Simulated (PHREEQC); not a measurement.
Part of a PHREEQC output (ion-association model, wateq4f.dat) (species under 1e-09 mol/kgw left out):

```
Initial solution 1.

-----------------------------Solution composition------------------------------

	Elements           Molality       Moles

	Cl                1.199e-01   1.199e-01
	Mn(2)             8.200e-02   8.200e-02
	Na                1.100e-01   1.100e-01
	Pb                4.900e-03   4.900e-03
	S(6)              8.200e-02   8.200e-02

----------------------------Description of solution----------------------------

                                       pH  =   4.379      Charge balance
                                       pe  =   4.000
                        Activity of water  =   0.994
                 Ionic strength (mol/kgw)  =   3.083e-01
                       Mass of water (kg)  =   1.000e+00
                 Total alkalinity (eq/kg)  =  -1.200e-04
                       Temperature (°C)  =  25.00
                  Electrical balance (eq)  =  -4.671e-14
 Percent error, 100*(Cat-|An|)/(Cat+|An|)  =  -0.00
                               Iterations  =   9
                                  Total H  = 1.110126e+02
                                  Total O  = 5.583422e+01

----------------------------Distribution of species----------------------------

                                               Log       Log       Log    mole V
   Species          Molality    Activity  Molality  Activity     Gamma  cm³/mol

   H+              5.344e-05   4.175e-05    -4.272    -4.379    -0.107      0.00
   H2O             5.551e+01   9.940e-01     1.744    -0.003     0.000     18.07
Cl            1.199e-01
   Cl-             1.119e-01   7.599e-02    -0.951    -1.119    -0.168     (0)
   MnCl+           6.129e-03   4.358e-03    -2.213    -2.361    -0.148     (0)
   PbCl+           1.318e-03   9.662e-04    -2.880    -3.015    -0.135     (0)
   MnCl2           1.347e-04   1.446e-04    -3.871    -3.840     0.031     (0)
   PbCl2           1.084e-04   1.164e-04    -3.965    -3.934     0.031     (0)
   PbCl3-          9.583e-06   7.024e-06    -5.018    -5.153    -0.135     (0)
   MnCl3-          4.256e-06   3.026e-06    -5.371    -5.519    -0.148     (0)
   PbCl4-2         8.852e-07   2.555e-07    -6.053    -6.593    -0.540     (0)
Mn(2)         8.200e-02
   Mn+2            4.891e-02   1.408e-02    -1.311    -1.851    -0.541     (0)
   MnSO4           2.682e-02   2.880e-02    -1.571    -1.541     0.031     (0)
   MnCl+           6.129e-03   4.358e-03    -2.213    -2.361    -0.148     (0)
   MnCl2           1.347e-04   1.446e-04    -3.871    -3.840     0.031     (0)
   MnCl3-          4.256e-06   3.026e-06    -5.371    -5.519    -0.148     (0)
   MnOH+           1.212e-08   8.615e-09    -7.917    -8.065    -0.148     (0)
Na            1.100e-01
   Na+             1.040e-01   7.522e-02    -0.983    -1.124    -0.141     (0)
   NaSO4-          6.023e-03   4.336e-03    -2.220    -2.363    -0.143     (0)
Pb            4.900e-03
   PbSO4           1.924e-03   2.066e-03    -2.716    -2.685     0.031     (0)
   PbCl+           1.318e-03   9.662e-04    -2.880    -3.015    -0.135     (0)
   Pb+2            1.106e-03   3.194e-04    -2.956    -3.496    -0.540     (0)
   Pb(SO4)2-2      4.321e-04   1.247e-04    -3.364    -3.904    -0.540     (0)
   PbCl2           1.084e-04   1.164e-04    -3.965    -3.934     0.031     (0)
   PbCl3-          9.583e-06   7.024e-06    -5.018    -5.153    -0.135     (0)
   PbCl4-2         8.852e-07   2.555e-07    -6.053    -6.593    -0.540     (0)
   PbOH+           2.023e-07   1.483e-07    -6.694    -6.829    -0.135     (0)
   Pb2OH+3         1.736e-08   1.060e-09    -7.760    -8.975    -1.214     (0)
S(6)          8.200e-02
   SO4-2           4.630e-02   1.150e-02    -1.334    -1.939    -0.605     (0)
   MnSO4           2.682e-02   2.880e-02    -1.571    -1.541     0.031     (0)
   NaSO4-          6.023e-03   4.336e-03    -2.220    -2.363    -0.143     (0)
   PbSO4           1.924e-03   2.066e-03    -2.716    -2.685     0.031     (0)
   Pb(SO4)2-2      4.321e-04   1.247e-04    -3.364    -3.904    -0.540     (0)
   HSO4-           6.680e-05   4.669e-05    -4.175    -4.331    -0.156     (0)

------------------------------Saturation indices-------------------------------

  Phase               SI** log IAP   log K(298 K,   1 atm)

  Anglesite         2.36     -5.43   -7.79  PbSO4
  Birnessite      -19.94     23.66   43.60  MnO2
  Cotunnite        -0.96     -5.73   -4.77  PbCl2
  H2(g)           -16.76    -19.91   -3.15  H2
  H2O(g)           -1.51     -0.00    1.51  H2O
  Halite           -3.82     -2.24    1.58  NaCl
  Hausmannite     -23.56     37.47   61.03  Mn3O4
  Larnakite         0.11     -0.17   -0.28  PbO:PbSO4
  Litharge         -7.46      5.26   12.72  PbO
  Manganite       -10.06     15.28   25.34  MnOOH
  Massicot         -7.65      5.26   12.91  PbO
  Minium          -41.15     32.54   73.69  Pb3O4
  Mirabilite       -3.10     -4.21   -1.11  Na2SO4:10H2O
  MnCl2:4H2O       -6.81     -4.10    2.71  MnCl2:4H2O
  MnSO4            -6.46     -3.79    2.67  MnSO4
  Nsutite         -18.90     23.66   42.56  MnO2
  O2(g)           -49.68    -52.57   -2.89  O2
  Pb(OH)2          -2.89      5.26    8.15  Pb(OH)2
  Pb2O(OH)2       -15.68     10.52   26.20  PbO:Pb(OH)2
  Pb2O3           -33.76     27.28   61.04  Pb2O3
  Pb3O2SO4         -5.31      5.09   10.40  PbSO4:2PbO
  Pb4(OH)6SO4     -10.76     10.34   21.10  Pb4(OH)6SO4
  Pb4O3SO4        -11.75     10.35   22.10  PbSO4:3PbO
  PbMetal         -15.77    -11.50    4.27  Pb
  PbO:0.3H2O       -7.72      5.26   12.98  PbO:0.33H2O
  Plattnerite     -27.28     22.02   49.30  PbO2
  Pyrochroite      -8.30      6.90   15.20  Mn(OH)2
  Pyrolusite      -17.72     23.66   41.38  MnO2
  Thenardite       -4.01     -4.19   -0.18  Na2SO4

**For a gas, SI = log10(fugacity). Fugacity = pressure * phi / 1 atm.
  For ideal gases, phi = 1.
```

**Question.** What share of the S does its main species hold, and what mean charge does dissolved S carry?

**Answer.** SO4-2 holds 56 % of the S; over all its species the charge per S is -1.21.

Precipitation was switched off in this run. Saturation is exceeded, for instance for Anglesite, Larnakite; the values hold only as long as no solid forms. Complexes and solids missing from the database can't appear. Rows of some solids may be left out of the saturation table. The pe isn't typed and stays at its default of 4, so the indices of metals, sulfur and redox gases mean little.
